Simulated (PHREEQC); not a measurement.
**Nickel, zinc or cadmium bath: an equilibrium model**

Solution (25 °C): 0.9 mmol/kgw CdCl2, 50 mmol/kgw NaCl and 0.0235 mmol/kgw HCl. Closed to the air; pH follows from the charge balance.

Model: ion-association model, wateq4f.dat, run in PHREEQC.

Problem. Give the saturation index SI = log(IAP/K) of Halite (NaCl), CdOHCl (CdOHCl), before anything precipitates. Which could form?

Solution. Halite -4.35; CdOHCl -4.14. All of them are undersaturated. (pH 4.70.)
